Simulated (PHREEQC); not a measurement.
0.059 g of hydrous ferric oxide (600 m²/g; 0.2 weak and 0.005 strong sites per Fe, Dzombak-Morel constants, diffuse double layer) in 1 kg of water with 0.05 mol/kgw of an inert sodium salt and 0.00031 mol/kgw MgCl2, at 25 °C; the pH is set by adding NaOH or the inert anion's acid. Oxygen alone is held at its pressure in air (log pO2 = -0.68). No CO2 enters from the air. No solid was allowed to form.

Model: ion-association model, wateq4f.dat, run in PHREEQC.

| pH | Mg sorbed (%) | surface charge σ (C/m²) | surface potential ψ (mV) |
|---|---|---|---|
| 4 | 0.0 | 0.295 | 159 |
| 4.5 | 0.0 | 0.239 | 149 |
| 5.5 | 0.0 | 0.131 | 118 |
| 6 | 0.0 | 0.089 | 99 |
| 6.5 | 0.0 | 0.058 | 78 |
| 7.5 | 1.0 | 0.018 | 33 |
| 8 | 5.1 | 0.009 | 18 |
| 8.5 | 11.9 | 0.007 | 13 |
| 9.5 | 20.5 | 0.006 | 11 |
| 10 | 21.6 | 0.005 | 10 |
| 10.5 | 22.0 | 0.005 | 10 |
| 11.5 | 22.0 | 0.002 | 4 |
| 12 | 21.8 | -0.002 | -4 |

Along this series the solution becomes supersaturated in solids that the run did not let form, among them Brucite.
